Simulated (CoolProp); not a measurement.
A single-stage vapour-compression cycle with the fluid: evaporating at 290.15 K (dew point), condensing at 356.15 K (bubble point), superheat 0 K, subcooling 5 K, compressor efficiency 0.85, no pressure losses. The same conditions are run with several fluids, on thermodynamics alone (safety and materials aside).

Computed with CoolProp (reference Helmholtz-energy equation of state of each fluid (isobutene: Lemmon 2005; ammonia: Gao 2020; diethyl ether: Thol 2014; R1224YDZ: Akasaka 2023; R11: Jacobsen 1992; R134a: Tillner-Roth 1994)).

```
fluid          cooling COP  pressure ratio  discharge temperature (K)  refrigerating effect (kJ/kg)  volumetric capacity (kJ/m³)
-------------  -----------  --------------  -------------------------  ----------------------------  ---------------------------
isobutene             2.65            5.49                      356.6                           213                         1270
ammonia               2.82            5.68                      445.8                    (withheld)                         5420
diethyl ether         2.78            8.34                      356.1                    (withheld)                   (withheld)
R1224YDZ              2.63            7.18                      356.1                          94.9                          677
R11             (withheld)            7.08                      370.1                           128                          599
R134a                 2.25            5.39                 (withheld)                          90.2                         2280
```

Q: What belongs in the gaps?

A: 
- ammonia, refrigerating effect (kJ/kg): 889
- diethyl ether, refrigerating effect (kJ/kg): 225
- diethyl ether, volumetric capacity (kJ/m³): 372
- R11, cooling COP: 3.04
- R134a, discharge temperature (K): 367.2

The compression ends wet for: diethyl ether; R1224YDZ.
